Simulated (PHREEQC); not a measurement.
K2CO3 is added in steps, without added water, to 1 kg of water holding 0.00097 mol H2SeO4, 0.044 mol HF, 0.0027 mol (CH3)4NF and 0.0037 mol Na3PO4, at 20 °C. Oxygen is held at 0.21 atm. The system is closed to CO2. The run lets Nahcolite, Natron precipitate or redissolve, and no other solid.

Base run: PHREEQC, ion-association model, wateq4f.dat. Each further column changes one thing. The table gives HPO4-2 (mol/kgw).

```csv
K2CO3 added (mol),base,all activity coefficients set to 1,Davies equation for every ion,metal-ligand complexes left out,Debye-Hückel limiting law
0,1.10e-7,8.17e-8,1.12e-7,1.11e-7,1.20e-7
0.01225,1.14e-6,8.10e-7,1.17e-6,1.15e-6,1.31e-6
0.02275,0.000307,0.000214,0.000307,0.000310,0.000355
0.035,0.00195,0.00154,0.00194,0.00202,0.00214
0.04725,0.00343,0.00306,0.00342,0.00367,0.00352
0.05775,0.00341,0.00297,0.00339,0.00367,0.00352
0.07,0.00337,0.00286,0.00335,0.00365,0.00350
```

(CH3)4N+ isn't in the database: it is added as a free cation with an ion size of 4 Å. wateq4f.dat counts part of the HF as a dimer, H2F2, which phreeqc.dat doesn't know; its constant is uncertain. H3PO4, which wateq4f.dat lacks, is added to it with the constant of phreeqc.dat.
